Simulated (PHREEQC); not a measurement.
Part of a PHREEQC output (ion-association model, wateq4f.dat) (species under 1e-09 mol/kgw left out):

```
Initial solution 1.

-----------------------------Solution composition------------------------------

	Elements           Molality       Moles

	C(4)              6.700e-02   6.700e-02
	K                 1.340e-01   1.340e-01
	N(-3)             2.800e-03   2.800e-03
	P                 1.400e-03   1.400e-03
	Si                4.200e-07   4.200e-07

----------------------------Description of solution----------------------------

                                       pH  =  11.073      Charge balance
                                       pe  =   4.000
                        Activity of water  =   0.996
                 Ionic strength (mol/kgw)  =   1.981e-01
                       Mass of water (kg)  =   1.000e+00
                 Total alkalinity (eq/kg)  =   1.354e-01
                       Total CO2 (mol/kg)  =   6.700e-02
                       Temperature (°C)  =  25.00
                  Electrical balance (eq)  =  -2.265e-10
 Percent error, 100*(Cat-|An|)/(Cat+|An|)  =  -0.00
                               Iterations  =   9
                                  Total H  = 1.110284e+02
                                  Total O  = 5.571449e+01

----------------------------Distribution of species----------------------------

                                               Log       Log       Log    mole V
   Species          Molality    Activity  Molality  Activity     Gamma  cm³/mol

   OH-             1.669e-03   1.181e-03    -2.777    -2.928    -0.150     (0)
   H2O             5.551e+01   9.965e-01     1.744    -0.002     0.000     18.07
C(4)          6.700e-02
   CO3-2           6.233e-02   1.938e-02    -1.205    -1.713    -0.507     (0)
   HCO3-           4.672e-03   3.489e-03    -2.330    -2.457    -0.127     (0)
   CO2             6.350e-08   6.647e-08    -7.197    -7.177     0.020     (0)
K             1.340e-01
   K+              1.339e-01   9.542e-02    -0.873    -1.020    -0.147     (0)
   KHPO4-          7.920e-05   5.914e-05    -4.101    -4.228    -0.127     (0)
N(-3)         2.800e-03
   NH3             2.746e-03   2.746e-03    -2.561    -2.561     0.000     (0)
   NH4+            5.447e-05   4.068e-05    -4.264    -4.391    -0.127     (0)
P             1.400e-03
   HPO4-2          1.064e-03   3.179e-04    -2.973    -3.498    -0.525     (0)
   PO4-3           2.570e-04   1.697e-05    -3.590    -4.770    -1.180     (0)
   KHPO4-          7.920e-05   5.914e-05    -4.101    -4.228    -0.127     (0)
   H2PO4-          5.790e-08   4.323e-08    -7.237    -7.364    -0.127     (0)
Si            4.200e-07
   H3SiO4-         3.970e-07   2.854e-07    -6.401    -6.544    -0.143     (0)
   H4SiO4          1.562e-08   1.635e-08    -7.806    -7.787     0.020     (0)
   H2SiO4-2        7.397e-09   2.299e-09    -8.131    -8.638    -0.507     (0)

------------------------------Saturation indices-------------------------------

  Phase               SI** log IAP   log K(298 K,   1 atm)

  Chalcedony       -4.23     -7.78   -3.55  SiO2
  CO2(g)           -5.71     -7.18   -1.47  CO2
  Cristobalite     -4.20     -7.78   -3.59  SiO2
  H2(g)           -30.15    -33.30   -3.15  H2
  H2O(g)           -1.51     -0.00    1.51  H2O
  NH3(g)           -4.33     -2.56    1.77  NH3
  O2(g)           -22.90    -25.79   -2.89  O2
  Quartz           -3.80     -7.78   -3.98  SiO2
  Silicagel        -4.77     -7.78   -3.02  SiO2
  SiO2(a)          -5.07     -7.78   -2.71  SiO2

**For a gas, SI = log10(fugacity). Fugacity = pressure * phi / 1 atm.
  For ideal gases, phi = 1.
```

**Question.** What share of the C does its main species hold, and what mean charge does dissolved C carry?

**Answer.** CO3-2 holds 93 % of the C; over all its species the charge per C is -1.93.

This is a speciation only: nothing precipitates in the calculation. H3PO4, which wateq4f.dat lacks, is added to it with the constant of phreeqc.dat. Rows of some solids may be left out of the saturation table. The pe isn't typed and stays at its default of 4, so the indices of metals, sulfur and redox gases mean little.
